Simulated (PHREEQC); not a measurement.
0.65 g of hydrous ferric oxide (600 m²/g; 0.2 weak and 0.005 strong sites per Fe, Dzombak-Morel constants, diffuse double layer) in 1 kg of water with 0.3 mol/kgw of an inert sodium salt, at 25 °C; the pH is set by adding NaOH or the inert anion's acid. O2 is buffered at 0.21 atm. CO2 from the air is kept out. Nothing may precipitate in this run.

Base run: PHREEQC, ion-association model, wateq4f.dat. Each further column changes one thing. The table gives surface charge σ (C/m²).

| pH | base | background salt from 0.3 to 0.03 mol/kgw | oxide from 0.65 to 3.2 g/kgw | 0.00085 mol/kgw CuCl2 added |
|---|---|---|---|---|
| 3 | 0.368 | 0.350 | 0.368 | 0.368 |
| 4 | 0.349 | ? | 0.349 | 0.349 |
| 5 | 0.269 | 0.158 | 0.269 | 0.284 |
| 6 | 0.154 | 0.075 | 0.154 | 0.231 |
| 7 | 0.066 | ? | 0.066 | 0.174 |
| 8 | 0.006 | 0.002 | 0.006 | ? |
| 9 | -0.051 | ? | -0.051 | 0.043 |
| 10 | -0.132 | -0.062 | -0.132 | -0.016 |
| 11 | -0.244 | -0.137 | -0.244 | -0.091 |

**Question.** Some entries are withheld; supply them.

**Answer.** 
- 4, background salt from 0.3 to 0.03 mol/kgw: 0.271
- 7, background salt from 0.3 to 0.03 mol/kgw: 0.028
- 8, 0.00085 mol/kgw CuCl2 added: 0.107
- 9, background salt from 0.3 to 0.03 mol/kgw: -0.021

The oxide is taken as insoluble; below pH 4 it would dissolve. In at least one series the solution becomes supersaturated in solids that the run did not let form, among them Tenorite. The database's constant for dissolved Cu(OH)2 is higher than later reviews accept.
